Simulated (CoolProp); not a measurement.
A single-stage vapour-compression cycle with the fluid: evaporating at 244.15 K (dew point), condensing at 287.15 K (bubble point), superheat 8 K, subcooling 2 K, compressor efficiency 0.75, no pressure losses. The same conditions are run with several fluids, on thermodynamics alone (safety and materials aside).

The numbers come from the reference Helmholtz-energy equation of state of each fluid (C3F8 (R218): Lemmon 2006; carbonyl sulfide: Lemmon 2006; R1123: Akasaka 2020; ethane: Bücker 2006; R142b: Lemmon 2006; R410A: Lemmon 2003) in CoolProp. Blends and air are pseudo-pure fits.

Question: Rank C3F8 (R218), carbonyl sulfide, R1123, ethane, R142b, R410A by cooling COP, highest first.

Answer: R142b (3.69), carbonyl sulfide (3.57), R410A (3.46), R1123 (3.34), C3F8 (R218) (3.13), ethane (2.92)

```tsv
fluid	pressure ratio	discharge temperature (K)	refrigerating effect (kJ/kg)	volumetric capacity (kJ/m³)
C3F8 (R218)	4.48	288.4	65.1	883
carbonyl sulfide	3.93	358.3	248	1830
R1123	3.85	318.5	148	2630
ethane	3.01	324.0	267	4990
R142b	5.66	319.3	190	388
R410A	4.36	333.2	199	2090
```
